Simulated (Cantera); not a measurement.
An isothermal, constant-pressure homogeneous reactor starts with C2H6 : O2 : N2 = 0.0072 : 0.0028 : 1 (molar parts), at 1200 K and 200000 Pa.

Model: GRI-Mech 3.0 (53 species, 325 reactions), integrated in Cantera. GRI-Mech 3.0 stops at C3 and has no aromatics, soot or wall deposition, so with more carbon than oxygen in the feed, carbon stays in small species such as C2H2 where larger ones or solid carbon would form.

x: mole fraction; the columns are a selection and need not sum to one.

| t (s) | x C2H6 | x O2 | x HCO | x O | x C2H |
|---|---|---|---|---|---|
| 2.00e-6 | 0.00713 | 0.00277 | <1e-12 | <1e-12 | <1e-12 |
| 1.00e-5 | 0.00713 | 0.00277 | <1e-12 | 4.23e-12 | <1e-12 |
| 5.02e-5 | 0.00713 | 0.00277 | <1e-12 | 9.54e-11 | <1e-12 |
| 0.000252 | 0.00712 | 0.00277 | 3.14e-12 | 1.61e-9 | <1e-12 |
| 0.00126 | 0.00673 | 0.00274 | 1.93e-9 | 1.29e-8 | <1e-12 |
| 0.00632 | 0.00327 | 0.00222 | 3.50e-8 | 5.30e-8 | 2.34e-11 |
| 0.0317 | ___ | ___ | ___ | ___ | 4.26e-11 |
| 0.159 | 1.55e-5 | 4.13e-5 | 1.08e-10 | 1.62e-10 | 1.07e-11 |
| 0.795 | 5.52e-6 | 5.37e-6 | 6.51e-12 | 5.18e-12 | 3.65e-12 |
| 3.98 | 2.81e-6 | 1.49e-7 | 1.91e-12 | <1e-12 | 2.14e-12 |
| 20.0 | ___ | <1e-12 | 1.64e-12 | <1e-12 | 1.94e-12 |
| 100 | 2.07e-6 | <1e-12 | 1.40e-12 | <1e-12 | 1.68e-12 |

Fill in the missing entries.


- 0.0317, x C2H6: 0.000110
- 0.0317, x O2: 0.000314
- 0.0317, x HCO: 4.47e-9
- 0.0317, x O: 6.99e-9
- 20.0, x C2H6: 2.25e-6
